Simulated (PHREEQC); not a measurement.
PHREEQC input (ion-association model, wateq4f.dat):

```
SOLUTION 1
  temp 25
  units mol/kgw
  pH 7 charge
  S(6) 0.21
  Zn 0.21
  Cl 0.00019
  K 0.00019
END
```

Output:

```
Initial solution 1.

-----------------------------Solution composition------------------------------

	Elements           Molality       Moles

	Cl                1.900e-04   1.900e-04
	K                 1.900e-04   1.900e-04
	S(6)              2.100e-01   2.100e-01
	Zn                2.100e-01   2.100e-01

----------------------------Description of solution----------------------------

                                       pH  =   5.463      Charge balance
                                       pe  =   4.000
                        Activity of water  =   0.995
                 Ionic strength (mol/kgw)  =   3.868e-01
                       Mass of water (kg)  =   1.000e+00
                 Total alkalinity (eq/kg)  =   3.299e-16
                       Temperature (°C)  =  25.00
                  Electrical balance (eq)  =   7.622e-14
 Percent error, 100*(Cat-|An|)/(Cat+|An|)  =   0.00
                               Iterations  =   7
                                  Total H  = 1.110125e+02
                                  Total O  = 5.634623e+01

----------------------------Distribution of species----------------------------

                                               Log       Log       Log    mole V
   Species          Molality    Activity  Molality  Activity     Gamma  cm³/mol

   H+              4.455e-06   3.444e-06    -5.351    -5.463    -0.112      0.00
   OH-             4.429e-09   2.893e-09    -8.354    -8.539    -0.185     (0)
   H2O             5.551e+01   9.954e-01     1.744    -0.002     0.000     18.07
Cl            1.900e-04
   Cl-             1.777e-04   1.176e-04    -3.750    -3.930    -0.179     (0)
   ZnCl+           1.231e-05   8.234e-06    -4.910    -5.084    -0.175     (0)
   ZnOHCl          2.678e-08   2.928e-08    -7.572    -7.533     0.039     (0)
   ZnCl2           9.276e-10   1.014e-09    -9.033    -8.994     0.039     (0)
   ZnCl3-          2.000e-13   1.338e-13   -12.699   -12.873    -0.175     (0)
   ZnCl4-2         3.347e-17   7.888e-18   -16.475   -17.103    -0.628     (0)
H(0)          1.536e-22
   H2              7.682e-23   8.398e-23   -22.115   -22.076     0.039     (0)
K             1.900e-04
   K+              1.739e-04   1.151e-04    -3.760    -3.939    -0.179     (0)
   KSO4-           1.614e-05   1.141e-05    -4.792    -4.943    -0.151     (0)
O(0)          0.000e+00
   O2              0.000e+00   0.000e+00   -48.271   -48.232     0.039     (0)
S(6)          2.100e-01
   ZnSO4           7.868e-02   8.602e-02    -1.104    -1.065     0.039     (0)
   SO4-2           6.202e-02   1.411e-02    -1.207    -1.851    -0.643     (0)
   Zn(SO4)2-2      3.464e-02   9.862e-03    -1.460    -2.006    -0.546     (0)
   KSO4-           1.614e-05   1.141e-05    -4.792    -4.943    -0.151     (0)
   HSO4-           6.911e-06   4.723e-06    -5.160    -5.326    -0.165     (0)
Zn            2.100e-01
   Zn+2            9.666e-02   2.601e-02    -1.015    -1.585    -0.570     (0)
   ZnSO4           7.868e-02   8.602e-02    -1.104    -1.065     0.039     (0)
   Zn(SO4)2-2      3.464e-02   9.862e-03    -1.460    -2.006    -0.546     (0)
   ZnCl+           1.231e-05   8.234e-06    -4.910    -5.084    -0.175     (0)
   ZnOH+           1.128e-05   8.243e-06    -4.948    -5.084    -0.136     (0)
   ZnOHCl          2.678e-08   2.928e-08    -7.572    -7.533     0.039     (0)
   Zn(OH)2         2.502e-08   2.735e-08    -7.602    -7.563     0.039     (0)
   ZnCl2           9.276e-10   1.014e-09    -9.033    -8.994     0.039     (0)
   ZnCl3-          2.000e-13   1.338e-13   -12.699   -12.873    -0.175     (0)
   Zn(OH)3-        3.422e-14   2.500e-14   -13.466   -13.602    -0.136     (0)
   ZnCl4-2         3.347e-17   7.888e-18   -16.475   -17.103    -0.628     (0)
   Zn(OH)4-2       4.021e-21   1.145e-21   -20.396   -20.941    -0.546     (0)

------------------------------Saturation indices-------------------------------

  Phase               SI** log IAP   log K(298 K,   1 atm)

  Bianchite        -1.68     -3.45   -1.76  ZnSO4:6H2O
  Goslarite        -1.49     -3.45   -1.96  ZnSO4:7H2O
  H2(g)           -18.93    -22.08   -3.15  H2
  H2O(g)           -1.51     -0.00    1.51  H2O
  O2(g)           -45.34    -48.23   -2.89  O2
  Zincite(c)       -1.80      9.34   11.14  ZnO
  Zincosite        -6.45     -3.44    3.01  ZnSO4
  Zn(OH)2-a        -3.11      9.34   12.45  Zn(OH)2
  Zn(OH)2-b        -2.41      9.34   11.75  Zn(OH)2
  Zn(OH)2-c        -2.86      9.34   12.20  Zn(OH)2
  Zn(OH)2-e        -2.16      9.34   11.50  Zn(OH)2
  Zn(OH)2-g        -2.37      9.34   11.71  Zn(OH)2
  Zn2(OH)2SO4      -1.60      5.90    7.50  Zn2(OH)2SO4
  Zn2(OH)3Cl       -5.92      9.28   15.20  Zn2(OH)3Cl
  Zn3O(SO4)2      -16.55      2.47   19.02  ZnO:2ZnSO4
  Zn4(OH)6SO4      -3.82     24.58   28.40  Zn4(OH)6SO4
  Zn5(OH)8Cl2     -10.60     27.90   38.50  Zn5(OH)8Cl2
  ZnCl2           -16.47     -9.44    7.03  ZnCl2
  ZnMetal         -35.34     -9.58   25.76  Zn
  ZnO(a)           -1.97      9.34   11.31  ZnO
  ZnSO4:H2O        -2.87     -3.44   -0.57  ZnSO4:H2O

**For a gas, SI = log10(fugacity). Fugacity = pressure * phi / 1 atm.
  For ideal gases, phi = 1.
```

Precipitation was switched off in this run. Complexes and solids missing from the database can't appear. Rows of some solids may be left out of the saturation table. The pe isn't typed and stays at its default of 4, so the indices of metals, sulfur and redox gases mean little.
